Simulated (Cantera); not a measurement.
Standard-state values (1 bar) from the NASA 1993 polynomials, evaluated with Cantera. Values are per mole of reaction as written; species without (g) are pure solids or liquids, kept so even where they would boil at 1 bar.

Q: Between 300 and 1073 K, where is each reaction favourable under standard conditions?
- Fe + 2 FeCl3 → 3 FeCl2(g)

A: 
- Fe + 2 FeCl3 → 3 FeCl2(g): ΔG° is 200 kJ at 300 K and -130 kJ at 1073 K; it changes sign between 673 and 773 K. ΔH° is 207 kJ and ΔS° 314 J/K at 1073 K.
